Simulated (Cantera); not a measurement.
# Reactions in the system Cl-H-O-Ti

Cantera with NASA thermochemical tables; ideal gases at 1 bar, condensed phases pure. Values are per mole of reaction as written; species without (g) are pure solids or liquids, kept so even where they would boil at 1 bar.

3 TiO₂ + 3 TiCl₂ → 2 TiCl₃ + 2 Ti₂O₃

```
T (K)  ΔH° (kJ)  ΔS° (J/K)  ΔG° (kJ)  log10 K
-----  --------  ---------  --------  -------
400      -103.0       25.8    -113.3    14.79
550       -95.4       41.9    -118.4    11.25
700       -90.7       49.4    -125.3     9.35
850       -86.3       55.2    -133.2     8.18
1000      -82.4       59.4    -141.8     7.41
```

Ti₂O₃ + 4 HCl(g) → 2 H₂(g) + 2 TiOCl₂(g) + O(g)

```json
[
 {"T (K)": "400", "ΔH° (kJ)": "1048.7", "ΔS° (J/K)": "241.1", "ΔG° (kJ)": "952.3", "log10 K": "-124.35"},
 {"T (K)": "550", "ΔH° (kJ)": "1045.7", "ΔS° (J/K)": "234.7", "ΔG° (kJ)": "916.6", "log10 K": "-87.05"},
 {"T (K)": "700", "ΔH° (kJ)": "1043.1", "ΔS° (J/K)": "230.6", "ΔG° (kJ)": "881.7", "log10 K": "-65.79"},
 {"T (K)": "850", "ΔH° (kJ)": "1039.8", "ΔS° (J/K)": "226.3", "ΔG° (kJ)": "847.4", "log10 K": "-52.07"},
 {"T (K)": "1000", "ΔH° (kJ)": "1035.8", "ΔS° (J/K)": "222.1", "ΔG° (kJ)": "813.8", "log10 K": "-42.51"}
]
```
